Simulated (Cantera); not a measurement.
Nitride etching: Si3N4 + O2 + N2

A closed system holds: 1 mol Si3N4, 0.82 mol O2, a varied amount of N2, at 0.000180 bar.

Cantera equilibrium calculation (NASA polynomials, part measured and part estimated; ideal gas, pure solids and liquids). Candidate condensed phases: Si, SiO2, Si2N2O, Si3N4; 16 gas species. Mutual solubility and eutectic melting of coexisting phases are not modelled. The tables hold silica as quartz up to 1696 K and as liquid above; real silica turns to tridymite and cristobalite and melts near 1996 K. Equilibrium is a limit: real reactors are often held back by kinetics, nucleation or transport.

Question: Map the stable condensed phases over T = 1323, 1373, 1423, 1473, 1523, 1573, 1623, 1673, 1723, 1773, 1823, 1873 K and n(N2) in mol = 4.1, 5.1, 6.2, 7.6, 9.4, 11, 14, 17, 21, 26, 32.

Answer: 
```
T in K \ n(N2) in mol
         4.1 5.1 6.2 7.6 9.4  11  14  17  21  26  32
   1873    A   A   A   A   A   A   A   A   A   B   B
   1823    A   A   A   A   A   A   A   A   A   A   A
   1773    A   A   A   A   A   A   A   A   A   A   A
   1723    A   A   A   A   A   A   A   A   A   A   A
   1673    A   A   A   A   A   A   A   A   A   A   A
   1623    A   A   A   A   A   A   A   A   A   A   A
   1573    C   C   C   C   D   D   D   D   D   D   D
   1523    C   C   C   C   C   C   C   C   C   C   C
   1473    C   C   C   C   C   C   C   C   C   C   C
   1423    E   E   E   E   E   C   C   C   C   C   C
   1373    E   E   E   E   E   E   E   E   E   E   E
   1323    E   E   E   E   E   E   E   E   E   E   E
```
A: Si; B: gas only; C: Si2N2O; D: Si + Si2N2O; E: SiO2 + Si2N2O.
